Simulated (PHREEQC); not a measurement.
Part of a PHREEQC output (ion-association model, wateq4f.dat) (species under 1e-09 mol/kgw left out):

```
Initial solution 1.

-----------------------------Solution composition------------------------------

	Elements           Molality       Moles

	F                 1.230e-01   1.230e-01
	K                 5.800e-02   5.800e-02

----------------------------Description of solution----------------------------

                                       pH  =   3.579      Charge balance
                                       pe  =   4.000
                        Activity of water  =   0.997
                 Ionic strength (mol/kgw)  =   5.832e-02
                       Mass of water (kg)  =   1.000e+00
                 Total alkalinity (eq/kg)  =  -6.500e-02
                       Temperature (°C)  =  90.00
                  Electrical balance (eq)  =  -1.048e-11
 Percent error, 100*(Cat-|An|)/(Cat+|An|)  =  -0.00
                               Iterations  =   8
                                  Total H  = 1.110774e+02
                                  Total O  = 5.550622e+01

----------------------------Distribution of species----------------------------

                                               Log       Log       Log    mole V
   Species          Molality    Activity  Molality  Activity     Gamma  cm³/mol

   H+              3.176e-04   2.634e-04    -3.498    -3.579    -0.081      0.00
   OH-             1.809e-09   1.405e-09    -8.742    -8.852    -0.110     (0)
   H2O             5.551e+01   9.971e-01     1.744    -0.001     0.000     18.66
F             1.230e-01
   HF              5.298e-02   5.370e-02    -1.276    -1.270     0.006     (0)
   F-              4.772e-02   3.706e-02    -1.321    -1.431    -0.110     (0)
   HF2-            1.060e-02   8.231e-03    -1.975    -2.085    -0.110     (0)
   H2F2            5.512e-04   5.587e-04    -3.259    -3.253     0.006     (0)
K             5.800e-02
   K+              5.800e-02   4.514e-02    -1.237    -1.345    -0.109     (0)

------------------------------Saturation indices-------------------------------

  Phase               SI** log IAP   log K(363 K,   1 atm)

  H2(g)           -15.16    -18.54   -3.38  H2
  H2O(g)           -0.13     -0.00    0.13  H2O
  O2(g)           -34.97    -38.08   -3.11  O2

**For a gas, SI = log10(fugacity). Fugacity = pressure * phi / 1 atm.
  For ideal gases, phi = 1.
```

Question: What share of the F does its main species hold, and what mean charge does dissolved F carry?

Answer: HF holds 43 % of the F; over all its species the charge per F is -0.47.

No solid was allowed to form. Constants without temperature data keep their 25 °C values here. Rows of some solids may be left out of the saturation table. The pe isn't typed and stays at its default of 4, so the indices of metals, sulfur and redox gases mean little. Solids whose constants lack an enthalpy keep their 25 °C log K in the table.
